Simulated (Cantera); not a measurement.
Source: NASA polynomial tables (part measured, part estimated), evaluated in Cantera. Values are per mole of reaction as written; species without (g) are pure solids or liquids, kept so even where they would boil at 1 bar.

**Question.** Between 1073 and 1323 K, where is each reaction favourable under standard conditions?
- 2 NO₂(g) + 2 Zr → 2 ZrO₂(g) + N₂(g)

**Answer.** 
- 2 NO₂(g) + 2 Zr → 2 ZrO₂(g) + N₂(g): ΔG° is -830 kJ at 1073 K and -870 kJ at 1323 K; it stays negative (K > 1). ΔH° is -664 kJ and ΔS° 155 J/K at 1323 K.
